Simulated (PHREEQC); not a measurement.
PHREEQC input (ion-association model, phreeqc.dat):

```
SOLUTION 1
  temp 76
  units mol/kgw
  pH 7 charge
  N(5) 0.28
  Cl 0.000136
  Cu(2) 6.8e-05
  C(4) 1 CO2(g) -3.4
END
```

Output (species under 1e-10 mol/kgw left out):

```
Initial solution 1.

-----------------------------Solution composition------------------------------

	Elements           Molality       Moles

	C(4)              4.935e-06   4.935e-06  Equilibrium with CO2(g)
	Cl                1.360e-04   1.360e-04
	Cu(2)             6.800e-05   6.800e-05
	N(5)              2.800e-01   2.800e-01

----------------------------Description of solution----------------------------

                                       pH  =   0.668      Charge balance
                                       pe  =   4.000
    Specific Conductance (µS/cm,  76°C)  = 209171
                        Density (g/cm³)  =   0.98268
                               Volume (L)  =   1.03559
                        Activity of water  =   0.990
                 Ionic strength (mol/kgw)  =   2.802e-01
                       Mass of water (kg)  =   1.000e+00
                 Total alkalinity (eq/kg)  =  -2.800e-01
                       Total CO2 (mol/kg)  =   4.935e-06
                       Temperature (°C)  =  76.00
                  Electrical balance (eq)  =   6.950e-14
 Percent error, 100*(Cat-|An|)/(Cat+|An|)  =   0.00
                               Iterations  =  23
                                  Total H  = 1.112924e+02
                                  Total O  = 5.634623e+01

----------------------------Distribution of species----------------------------

                                               Log       Log       Log    mole V
   Species          Molality    Activity  Molality  Activity     Gamma  cm³/mol

   H+              2.800e-01   2.149e-01    -0.553    -0.668    -0.115      0.00
   H2O             5.551e+01   9.905e-01     1.744    -0.004     0.000     18.49
C(4)          4.935e-06
   CO2             4.935e-06   5.264e-06    -5.307    -5.279     0.028     37.14
Cl            1.360e-04
   Cl-             1.359e-04   9.045e-05    -3.867    -4.044    -0.177     18.25
   CuCl+           5.509e-08   3.685e-08    -7.259    -7.434    -0.175     -5.90
Cu(2)         6.800e-05
   Cu+2            6.794e-05   1.794e-05    -4.168    -4.746    -0.578    -26.61
   CuCl+           5.509e-08   3.685e-08    -7.259    -7.434    -0.175     -5.90
N(5)          2.800e-01
   NO3-            2.800e-01   1.787e-01    -0.553    -0.748    -0.195     32.65

------------------------------Saturation indices-------------------------------

  Phase               SI** log IAP   log K(349 K,   1 atm)

  CO2(g)           -3.40     -5.28   -1.88  CO2	 Pressure   0.0 atm, phi 1.000
  H2(g)            -9.54    -12.67   -3.13  H2
  H2O(g)           -0.41     -0.00    0.40  H2O
  O2(g)           -49.89    -52.99   -3.10  O2

**For a gas, SI = log10(fugacity). Fugacity = pressure * phi / 1 atm.
  For ideal gases, phi = 1.
```

No solid was allowed to form. Species that the database lacks are ignored. Away from 25 °C the constants follow the database's enthalpies or fits; those with neither stay at their 25 °C values. Rows of some solids may be left out of the saturation table. The pe isn't typed and stays at its default of 4, so the indices of metals, sulfur and redox gases mean little. Solids whose constants lack an enthalpy keep their 25 °C log K in the table.
